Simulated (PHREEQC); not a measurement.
PHREEQC input (ion-association model, wateq4f.dat):

```
PHASES
  Fix_H+
    H+ = H+
    -log_k 0
SOLUTION 1
  temp 25
  units mol/kgw
  pH 7 charge
  Cl 0.1
  Na 0.1
END
SELECTED_OUTPUT 1
  -reset false
  -pH true
  -pe true
  -ionic_strength true
  -water true
  -totals Cl Na Si
  -molalities H+ Cl- Na+ H4SiO4 H3SiO4- H2SiO4-2 O2 OH-
  -equilibrium_phases Chalcedony
PRINT
  -reset false
USE solution 1
EQUILIBRIUM_PHASES 1
  Fix_H+ -4 HCl 10
    -force_equality true
  Chalcedony 0 0.05
  O2(g) -0.68 10
END
# ... the last block is repeated for the other 12 points of pH, with NaOH or the acid as the point needs
```

Selected output (columns that matter, 13 of 13 rows; pH added in front):

```
pH	mu	Cl	Na	Si	m_H+	m_Cl-	m_Na+	m_H4SiO4	m_H3SiO4-	m_OH-	Chalcedony
4	0.10012	0.10012	0.1	0.00027269	0.00012117	0.10012	0.1	0.00027269	5.3496e-10	1.3101e-10	0.049727
4.58	0.10003	0.10003	0.1	0.0002727	3.1869e-05	0.10003	0.1	0.0002727	2.0337e-09	4.9806e-10	0.049727
5.17	0.10001	0.10001	0.1	0.00027271	8.1914e-06	0.10001	0.1	0.0002727	7.9118e-09	1.9376e-09	0.049727
5.75	0.1	0.1	0.1	0.00027273	2.1545e-06	0.1	0.1	0.0002727	3.008e-08	7.3666e-09	0.049727
6.33	0.1	0.1	0.1	0.00027282	5.667e-07	0.1	0.1	0.0002727	1.1436e-07	2.8007e-08	0.049727
6.92	0.1	0.1	0.1	0.00027315	1.4567e-07	0.1	0.1	0.0002727	4.4491e-07	1.0896e-07	0.049727
7.5	0.1	0.1	0.1	0.00027439	3.8314e-08	0.1	0.1	0.0002727	1.6915e-06	4.1426e-07	0.049726
8.08	0.10001	0.1	0.10001	0.00027913	1.0078e-08	0.1	0.10001	0.0002727	6.431e-06	1.575e-06	0.049721
8.67	0.10003	0.1	0.10003	0.00029772	2.5904e-09	0.1	0.10003	0.0002727	2.502e-05	6.1275e-06	0.049702
9.25	0.10012	0.1	0.10012	0.00036785	6.8137e-10	0.1	0.10012	0.00027269	9.513e-05	2.3298e-05	0.049632
9.83	0.10045	0.1	0.10045	0.00063478	1.7925e-10	0.1	0.10045	0.00027267	0.00036178	8.8605e-05	0.049365
10.42	0.10177	0.1	0.10177	0.0016867	4.6103e-11	0.1	0.10177	0.00027256	0.0014091	0.00034515	0.048313
11	0.10693	0.10001	0.10686	0.0057262	1.2156e-11	0.10001	0.10686	0.00027214	0.0053801	0.0013185	0.044274
```
